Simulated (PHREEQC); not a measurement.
Hard or scaling water

Make-up at 35 °C: 0.079 mol MgCl2, 0.0011 mol Na2SO4 and 0.00086 mol H4SiO4 per kg of water. Closed to the air; pH follows from the charge balance.

Equilibrium calculation in PHREEQC: ion-association model, wateq4f.dat.

Question: Give the saturation index SI = log(IAP/K) of Halite (NaCl), Brucite (Mg(OH)2), Chalcedony (SiO2), SiO2(a) (SiO2), Quartz (SiO2), Epsomite (MgSO4:7H2O), before anything precipitates. Which could form?

Answer: Halite -5.36; Brucite -5.45; Chalcedony +0.40; SiO2(a) -0.41; Quartz +0.80; Epsomite -3.53. Supersaturated: Chalcedony, Quartz. (pH 6.17.)

A positive SI says that a solid can form, not how fast.
